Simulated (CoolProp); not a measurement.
The fluid at 298.46 K and 1.05 MPa expands adiabatically to 0.0889 MPa with isentropic efficiency 0.8. The same conditions are run with several fluids, on thermodynamics alone (safety and materials aside).

Computed with CoolProp (reference Helmholtz-energy equation of state of each fluid (ethylene: Smukala 2000; fluorine: de Reuck 1990; ethane: Bücker 2006; nitrous oxide: Lemmon 2006; CHF3 (R23): Penoncello 2003)).

Task: Rank ethylene, fluorine, ethane, nitrous oxide, CHF3 (R23) by work (kJ/kg), highest first.

Result: ethylene (129), ethane (124), fluorine (93.1), nitrous oxide (81.3), CHF3 (R23) (52.9)

| fluid | final temperature (K) | final density (kg/m³) |
|---|---|---|
| ethylene | 194.7 | 1.57 |
| fluorine | 180.0 | 2.26 |
| ethane | 208.5 | 1.57 |
| nitrous oxide | 188.8 | 2.55 |
| CHF3 (R23) | 206.8 | 3.72 |
